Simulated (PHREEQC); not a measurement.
TMAH is added in steps, without added water, to 1 kg of water holding 8.4 mmol/kgw NiSO4, 0.84 mmol/kgw MgSO4 and 0.18 mmol/kgw HCl, at 25 °C. Oxygen is held at 0.21 atm. CO2 from the air is kept out. The run lets Brucite, Ni(OH)2, Ni4(OH)6SO4, Epsomite, Morenosite precipitate or redissolve, and no other solid.

Base run: PHREEQC, ion-association model, wateq4f.dat. Each further column changes one thing. The table gives Ni+2 (mol/kgw).

```csv
TMAH added (mol),base,HCl from 0.00018 to 0.00027 mol/kgw,diluted 10-fold with water,MgSO4 replaced by Na2SO4 at the same molality,no solid may form
0,0.00611,0.00611,0.000764,0.00606,0.00611
0.003281,0.00490,0.00494,4.73e-12,0.00486,0.00460
0.005906,0.00391,0.00394,6.55e-13,0.00388,0.00357
0.009187,0.00271,0.00274,2.21e-13,0.00268,0.00242
0.01181,0.00177,0.00180,1.28e-13,0.00176,0.00159
0.01509,0.000635,0.000666,7.76e-14,0.000630,0.000720
0.01772,3.36e-10,3.60e-10,5.69e-14,3.06e-11,0.000234
0.021,3.09e-12,3.34e-12,4.13e-14,1.08e-12,2.58e-5
```

(CH3)4N+ isn't in the database: it is added as a free cation with an ion size of 4 Å. The database's Ni(OH)2 is the aged solid; a fresh precipitate is more soluble. In at least one series the solution becomes supersaturated in solids that the run did not let form, among them Brucite, Ni(OH)2, Ni4(OH)6SO4. Solids allowed in the column 'MgSO4 replaced by Na2SO4 at the same molality': Ni(OH)2, Ni4(OH)6SO4, Halite, Mirabilite, Morenosite.
